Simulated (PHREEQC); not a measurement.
Dissolve 0.0012 mol/kgw HNO3 and 0.099 mol/kgw MgCl2 at 25 °C. Closed to the air; pH follows from the charge balance.

Computed with PHREEQC (ion-association model, wateq4f.dat).

```tsv
quantity	before	after
pH	3.03	6.44
MgOH+ (mol/kgw)	1.62e-10	4.20e-7
SI of Brucite (Mg(OH)2)	-12.30	-5.46
```

Q: What was changed between the two runs?
(A) temperature from 25 to 65 °C
(B) diluted 5-fold with water
(C) HNO3 replaced by KNO3 at the same molality

A: C, HNO3 replaced by KNO3 at the same molality

Precipitation was switched off in this run.
